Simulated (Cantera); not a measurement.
Predominance diagram of Mg at 1177 °C against the partial pressures of O₂ and Cl₂ (log10, bar). Cantera with NASA thermochemical tables; ideal gases at 1 bar, condensed phases pure. Candidates: Mg(l), MgCl₂(l), MgO(s). Only these pure phases compete in this equilibrium. Not in the tables: oxide halides.

```
log p(Cl₂) \ log p(O₂)
        columns: -24, -23, -21.9, -20.9, -19.8, -18.8, -17.7, -16.7, -15.7, -14.6, -13.6, -12.5, -11.5, -10.4, -9.4, -8.3, -7.3, -6.3, -5.2, -4.2, -3.1, -2.1, -1, 0
      0  A A A A A A A A A A A A A A A A A A A A A A A B
   -1.8  A A A A A A A A A A A A A A A A A A A A B B B B
   -3.6  A A A A A A A A A A A A A A A A B B B B B B B B
   -5.4  A A A A A A A A A A A A A B B B B B B B B B B B
   -7.1  A A A A A A A A A B B B B B B B B B B B B B B B
   -8.9  A A A A A A B B B B B B B B B B B B B B B B B B
  -10.7  A A B B B B B B B B B B B B B B B B B B B B B B
  -12.5  B B B B B B B B B B B B B B B B B B B B B B B B
  -14.3  B B B B B B B B B B B B B B B B B B B B B B B B
  -16.1  B B B B B B B B B B B B B B B B B B B B B B B B
  -17.9  B B B B B B B B B B B B B B B B B B B B B B B B
  -19.6  B B B B B B B B B B B B B B B B B B B B B B B B
  -21.4  B B B B B B B B B B B B B B B B B B B B B B B B
  -23.2  B B B B B B B B B B B B B B B B B B B B B B B B
    -25  B B B B B B B B B B B B B B B B B B B B B B B B
```

A: MgCl₂(l); B: MgO(s).
